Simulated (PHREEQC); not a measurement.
## Reverse-osmosis reject: speciation

A made-up water analysis in mg/L, 20 °C, pH 8.38, pe 0.5:

```
constituent          mg/L
------------------  -----
Na                   1620
K                      40
Ca                    118
Mg                    415
Cl                   3930
S(6) as SO4           195
Alkalinity as HCO3   98.4
Si as SiO2           2.39
Fe(2)               0.858
Ba                   2.75
```

Valence states are taken as typed.

All values are PHREEQC results (ion-association model, phreeqc.dat), not measurements.

Precipitation was switched off in this run.

Question: What specific conductance, density, charge-balance error does the model give?

Answer: specific conductance 10200 µS/cm; density 1.003 g/cm³; charge-balance error -2.2 %.

Question: In which forms is Ca present?

Answer: Ca+2 96 %, CaSO4 2.5 %, CaCO3 0.5 %, CaHCO3+ 0.5 % of the Ca.

Examples of supersaturated solids here: Barite, Siderite. Others may be too.
